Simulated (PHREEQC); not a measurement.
Part of a PHREEQC output (ion-association model, wateq4f.dat) (species under 1e-09 mol/kgw left out):

```
Initial solution 1.

-----------------------------Solution composition------------------------------

	Elements           Molality       Moles

	C(4)              3.514e-02   3.514e-02  Equilibrium with CO2(g)
	Cl                1.280e-01   1.280e-01
	Na                2.600e-03   2.600e-03
	Ni                6.920e-02   6.920e-02
	S(6)              5.200e-03   5.200e-03

----------------------------Description of solution----------------------------

                                       pH  =   4.533      Charge balance
                                       pe  =   4.000
                        Activity of water  =   0.996
                 Ionic strength (mol/kgw)  =   1.869e-01
                       Mass of water (kg)  =   1.000e+00
                 Total alkalinity (eq/kg)  =   2.600e-03
                       Total CO2 (mol/kg)  =   3.514e-02
                       Temperature (°C)  =  25.00
                  Electrical balance (eq)  =   3.571e-14
 Percent error, 100*(Cat-|An|)/(Cat+|An|)  =   0.00
                               Iterations  =   8
                                  Total H  = 1.110149e+02
                                  Total O  = 5.559984e+01

----------------------------Distribution of species----------------------------

                                               Log       Log       Log    mole V
   Species          Molality    Activity  Molality  Activity     Gamma  cm³/mol

   H+              3.665e-05   2.933e-05    -4.436    -4.533    -0.097      0.00
   H2O             5.551e+01   9.961e-01     1.744    -0.002     0.000     18.07
C(4)          3.514e-02
   CO2             3.261e-02   3.405e-02    -1.487    -1.468     0.019     (0)
   NiHCO3+         1.739e-03   1.303e-03    -2.760    -2.885    -0.125     (0)
   HCO3-           6.855e-04   5.143e-04    -3.164    -3.289    -0.125     (0)
   NiCO3           1.072e-04   1.119e-04    -3.970    -3.951     0.019     (0)
   NaHCO3          5.360e-07   5.596e-07    -6.271    -6.252     0.019     (0)
   CO3-2           2.596e-09   8.225e-10    -8.586    -9.085    -0.499     (0)
Cl            1.280e-01
   Cl-             1.203e-01   8.626e-02    -0.920    -1.064    -0.144     (0)
   NiCl+           5.307e-03   3.977e-03    -2.275    -2.400    -0.125     (0)
   NiCl2           1.193e-03   1.245e-03    -2.923    -2.905     0.019     (0)
Na            2.600e-03
   Na+             2.590e-03   1.935e-03    -2.587    -2.713    -0.127     (0)
   NaSO4-          9.910e-06   7.435e-06    -5.004    -5.129    -0.125     (0)
   NaHCO3          5.360e-07   5.596e-07    -6.271    -6.252     0.019     (0)
Ni            6.920e-02
   Ni+2            5.822e-02   1.835e-02    -1.235    -1.736    -0.501     (0)
   NiCl+           5.307e-03   3.977e-03    -2.275    -2.400    -0.125     (0)
   NiSO4           2.628e-03   2.744e-03    -2.580    -2.562     0.019     (0)
   NiHCO3+         1.739e-03   1.303e-03    -2.760    -2.885    -0.125     (0)
   NiCl2           1.193e-03   1.245e-03    -2.923    -2.905     0.019     (0)
   NiCO3           1.072e-04   1.119e-04    -3.970    -3.951     0.019     (0)
   Ni(SO4)2-2      3.584e-07   1.130e-07    -6.446    -6.947    -0.501     (0)
   NiOH+           1.148e-07   8.605e-08    -6.940    -7.065    -0.125     (0)
S(6)          5.200e-03
   NiSO4           2.628e-03   2.744e-03    -2.580    -2.562     0.019     (0)
   SO4-2           2.558e-03   7.668e-04    -2.592    -3.115    -0.523     (0)
   NaSO4-          9.910e-06   7.435e-06    -5.004    -5.129    -0.125     (0)
   HSO4-           2.980e-06   2.186e-06    -5.526    -5.660    -0.135     (0)
   Ni(SO4)2-2      3.584e-07   1.130e-07    -6.446    -6.947    -0.501     (0)

------------------------------Saturation indices-------------------------------

  Phase               SI** log IAP   log K(298 K,   1 atm)

  Bunsenite        -5.12      7.33   12.45  NiO
  CO2(g)           -0.00     -1.47   -1.47  CO2
  H2(g)           -17.07    -20.22   -3.15  H2
  H2O(g)           -1.51     -0.00    1.51  H2O
  Halite           -5.36     -3.78    1.58  NaCl
  Mirabilite       -7.44     -8.56   -1.11  Na2SO4:10H2O
  Morenosite       -2.50     -4.86   -2.36  NiSO4:7H2O
  Nahcolite        -5.45     -6.00   -0.55  NaHCO3
  Natron          -13.22    -14.53   -1.31  Na2CO3:10H2O
  Ni(OH)2          -3.47      7.33   10.80  Ni(OH)2
  Ni4(OH)6SO4     -14.87     17.13   32.00  Ni4(OH)6SO4
  O2(g)           -49.06    -51.95   -2.89  O2
  Retgersite       -2.82     -4.86   -2.04  NiSO4:6H2O
  Thenardite       -8.36     -8.54   -0.18  Na2SO4
  Thermonatrite   -14.64    -14.51    0.12  Na2CO3:H2O
  Trona           -19.72    -20.52   -0.80  NaHCO3:Na2CO3:2H2O

**For a gas, SI = log10(fugacity). Fugacity = pressure * phi / 1 atm.
  For ideal gases, phi = 1.
```

Task: What share of the Cl does its main species hold, and what mean charge does dissolved Cl carry?

Result: Cl- holds 94 % of the Cl; over all its species the charge per Cl is -0.90.

This is a speciation only: nothing precipitates in the calculation. Rows of some solids may be left out of the saturation table. The pe isn't typed and stays at its default of 4, so the indices of metals, sulfur and redox gases mean little.
